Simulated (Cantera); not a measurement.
Charge: 1 mol CH3OH, 0.9 mol H2, 0.29 mol NH3, equilibrated at 1.60 mbar.

These are equilibrium values from Cantera (NASA tables, ideal gas, pure condensed phases), not measurements of a reactor. Candidate condensed phases: C, C6H6, C7H8, C8H18, H2O; 136 gas species. Equilibrium is a limit: real reactors are often held back by kinetics, nucleation or transport.

Q: At 950 K, list the 6 most abundant gas species with their mole fractions, and the condensed phases.

A: H2 0.744, CO 0.223, N2 0.0324, H2O 0.000248, CH4 0.000149, CO2 0.000133. Condensed: C(graphite).
